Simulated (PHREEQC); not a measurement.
PHREEQC input (ion-association model, phreeqc.dat):

```
SOLUTION 1
  temp 25
  units mmol/kgw
  pH 7 charge
  Cl 66
  K 66
END
USE solution 1
INCREMENTAL_REACTIONS true
KINETICS 1
  Quartz
    -formula SiO2
    -m0 0.48
    -parms 0.45 1
  -steps 1.875e+06 1.875e+06 1.875e+06 1.875e+06 1.875e+06 1.875e+06 1.87e+06 1.88e+06 1.88e+06 1.87e+06 1.87e+06 1.88e+06 1.88e+06 1.87e+06 1.87e+06 1.88e+06
  -cvode true
EQUILIBRIUM_PHASES 1
  O2(g) -0.68 10
SELECTED_OUTPUT 1
  -reset false
  -pH true
  -pe true
  -ionic_strength true
  -water true
  -kinetic_reactants Quartz
  -totals Cl K Si
  -molalities H+ K+ H4SiO4 Cl- OH- O2 H3SiO4- H2SiO4-2
  -saturation_indices Quartz SiO2(a) Sylvite
PRINT
  -reset false
END
```

Selected output (columns that matter, 16 of 16 rows; time (s) added in front):

```
time (s)	pH	Si	m_H+	m_H4SiO4	m_OH-	si_Quartz	si_SiO2(a)	dk_Quartz
1.875e+06	6.9845	8.229e-09	1.2302e-07	8.2141e-09	1.23e-07	-4.0965	-5.3651	-8.229e-09
3.75e+06	6.9845	1.6457e-08	1.2303e-07	1.6428e-08	1.23e-07	-3.7955	-5.0641	-8.2283e-09
5.625e+06	6.9844	2.4685e-08	1.2303e-07	2.464e-08	1.2299e-07	-3.6194	-4.888	-8.2277e-09
7.5e+06	6.9844	3.2912e-08	1.2304e-07	3.2853e-08	1.2298e-07	-3.4945	-4.7631	-8.227e-09
9.375e+06	6.9844	4.1138e-08	1.2305e-07	4.1064e-08	1.2297e-07	-3.3976	-4.6662	-8.2264e-09
1.125e+07	6.9844	4.9364e-08	1.2306e-07	4.9275e-08	1.2297e-07	-3.3184	-4.587	-8.2257e-09
1.312e+07	6.9843	5.7567e-08	1.2306e-07	5.7463e-08	1.2296e-07	-3.2516	-4.5203	-8.2031e-09
1.5e+07	6.9843	6.5814e-08	1.2307e-07	6.5695e-08	1.2295e-07	-3.1935	-4.4621	-8.2463e-09
1.688e+07	6.9843	7.4059e-08	1.2308e-07	7.3926e-08	1.2294e-07	-3.1422	-4.4109	-8.2457e-09
1.875e+07	6.9843	8.226e-08	1.2309e-07	8.2112e-08	1.2294e-07	-3.0966	-4.3653	-8.2011e-09
2.062e+07	6.9842	9.0461e-08	1.2309e-07	9.0298e-08	1.2293e-07	-3.0554	-4.324	-8.2005e-09
2.25e+07	6.9842	9.8705e-08	1.231e-07	9.8526e-08	1.2292e-07	-3.0175	-4.2861	-8.2437e-09
2.438e+07	6.9842	1.0695e-07	1.2311e-07	1.0675e-07	1.2291e-07	-2.9827	-4.2513	-8.243e-09
2.625e+07	6.9842	1.1515e-07	1.2312e-07	1.1494e-07	1.2291e-07	-2.9506	-4.2192	-8.1985e-09
2.812e+07	6.9841	1.2334e-07	1.2312e-07	1.2312e-07	1.229e-07	-2.9207	-4.1893	-8.1979e-09
3e+07	6.9841	1.3159e-07	1.2313e-07	1.3135e-07	1.2289e-07	-2.8926	-4.1612	-8.241e-09
```
